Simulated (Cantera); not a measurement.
Input (Python, Cantera) and output of one run.

```python
import numpy as np
import cantera as ct

gas_names = """
    O2 H2O
""".split()
cond_names = """
    Fe(c) FeO(s) Fe2O3(s) Fe3O4(s)
""".split()


# ... load() reads the species with a 1 bar reference pressure and builds the phases ...
species = {s.name: s for s in load("nasa_gas.yaml", gas_names) + load("nasa_condensed.yaml", cond_names)}
T = 1600
g = {n: (s.thermo.h(T) - T * s.thermo.s(T)) / (ct.gas_constant * T * np.log(10)) for n, s in species.items()}
valid = cond_names  # the entries whose range holds T


def stable(la, lb):
    # potentials (over RT ln 10) of the two non-metals from log10 p(O2) and log10 p(H2O) in bar
    mu = {}
    mu["O"] = (g["O2"] + la) / 2
    mu["H"] = (g["H2O"] + lb - 1 * mu["O"]) / 2
    cost = {}
    for n in valid:
        c = species[n].composition
        cost[n] = (g[n] - sum(c.get(e, 0) * m for e, m in mu.items())) / c["Fe"]
    return min(cost, key=cost.get)


results = []
for lb in [0, -0.6, -1.1, -1.7, -2.3, -2.9, -3.4, -4, -4.6, -5.1, -5.7, -6.3, -6.9, -7.4, -8]:
    row = [stable(la, lb) for la in [-11, -10.2, -9.4, -8.6, -7.9, -7.1, -6.3, -5.5, -4.7, -3.9, -3.1, -2.4, -1.6, -0.8, 0]]
    results.append(row)
    print(f"{lb:6.1f}  " + " ".join(f"{valid.index(n):x}" for n in row))
print("key: " + ", ".join(f"{i:x} {n}" for i, n in enumerate(valid)))
```

Result:

```
   0.0  1 1 1 1 1 1 3 3 3 3 3 3 3 2 2
  -0.6  1 1 1 1 1 1 3 3 3 3 3 3 3 2 2
  -1.1  1 1 1 1 1 1 3 3 3 3 3 3 3 2 2
  -1.7  1 1 1 1 1 1 3 3 3 3 3 3 3 2 2
  -2.3  1 1 1 1 1 1 3 3 3 3 3 3 3 2 2
  -2.9  1 1 1 1 1 1 3 3 3 3 3 3 3 2 2
  -3.4  1 1 1 1 1 1 3 3 3 3 3 3 3 2 2
  -4.0  1 1 1 1 1 1 3 3 3 3 3 3 3 2 2
  -4.6  1 1 1 1 1 1 3 3 3 3 3 3 3 2 2
  -5.1  1 1 1 1 1 1 3 3 3 3 3 3 3 2 2
  -5.7  1 1 1 1 1 1 3 3 3 3 3 3 3 2 2
  -6.3  1 1 1 1 1 1 3 3 3 3 3 3 3 2 2
  -6.9  1 1 1 1 1 1 3 3 3 3 3 3 3 2 2
  -7.4  1 1 1 1 1 1 3 3 3 3 3 3 3 2 2
  -8.0  1 1 1 1 1 1 3 3 3 3 3 3 3 2 2
key: 0 Fe(c), 1 FeO(s), 2 Fe2O3(s), 3 Fe3O4(s)
```

Source: NASA polynomial tables (part measured, part estimated), evaluated in Cantera. FeO: taken at fixed stoichiometry.
